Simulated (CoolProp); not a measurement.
CHF3 (R23) at 298.15 K and 6.83 MPa is throttled through a valve to 2.76 MPa with no heat exchange. Each further row changes one setting.

The numbers come from the reference Helmholtz-energy equation of state, Penoncello 2003 in CoolProp.

```
case                       temperature change (K)                       final phase  final density (kg/m³)
-------------------------  ----------------------  --------------------------------  ---------------------
as stated                                     [?]  two-phase, vapour fraction 0.265                    [?]
outlet pressure 0.828 MPa                     [?]  two-phase, vapour fraction 0.495                    [?]
outlet pressure 3.59 MPa                      [?]  two-phase, vapour fraction 0.135                    [?]
```

Question: Fill in the missing entries.

Answer: 
- as stated, temperature change (K): -21.2
- as stated, final density (kg/m³): 372
- outlet pressure 0.828 MPa, temperature change (K): -60.6
- outlet pressure 0.828 MPa, final density (kg/m³): 69.0
- outlet pressure 3.59 MPa, temperature change (K): -11.0
- outlet pressure 3.59 MPa, final density (kg/m³): 611
